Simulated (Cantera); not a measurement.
Feed: 1 mol Ti(NMe2)4, 1.1 mol H2, 31 mol N2, equilibrated at 74.0 Pa.

Equilibrium computed with Cantera from the NASA thermochemical tables; the gas is ideal and each condensed phase is pure. Candidate condensed phases: C, C6H6, C7H8, C8H18, Ti, TiC, TiN; 93 gas species. The feed counts by its element totals alone. TiN: taken at fixed stoichiometry. Rates play no part.

Problem. At 977 °C, list the 3 most abundant gas species with their mole fractions, and the condensed phases.

Solution. N2 0.713, H2 0.287, HCN 5.74e-5. Condensed: C(graphite) + TiN(s).
